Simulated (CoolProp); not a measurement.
A single-stage vapour-compression cycle with the fluid: evaporating at 259.15 K (dew point), condensing at 328.15 K (bubble point), superheat 2 K, subcooling 0 K, compressor efficiency 0.9, no pressure losses. The same conditions are run with several fluids, on thermodynamics alone (safety and materials aside).

Computed with CoolProp (reference Helmholtz-energy equation of state of each fluid (R410A: Lemmon 2003; R1132(E): Akasaka 2024; 1-butene: Lemmon 2005; R507A: Lemmon 2003; R134a: Tillner-Roth 1994; R227EA: Lemmon 2016)). Blends and air are pseudo-pure fits.

| fluid | cooling COP | pressure ratio | discharge temperature (K) | refrigerating effect (kJ/kg) | volumetric capacity (kJ/m³) |
|---|---|---|---|---|---|
| R410A | 1.97 | … | … | 122 | … |
| R1132(E) | 2.00 | 6.53 | 361.8 | … | 2330 |
| 1-butene | … | 9.08 | 338.0 | 244 | 484 |
| R507A | 1.68 | 6.76 | 341.0 | 69.7 | 1400 |
| R134a | 2.21 | 8.73 | 342.5 | 112 | 959 |
| R227EA | 1.75 | 9.29 | 328.2 | … | 472 |

Q: Complete the blanks.

A: 
- R410A, pressure ratio: 6.91
- R410A, discharge temperature (K): 365.2
- R410A, volumetric capacity (kJ/m³): 2300
- R1132(E), refrigerating effect (kJ/kg): 138
- 1-butene, cooling COP: 2.45
- R227EA, refrigerating effect (kJ/kg): 51.1

The compression ends wet for: R227EA.
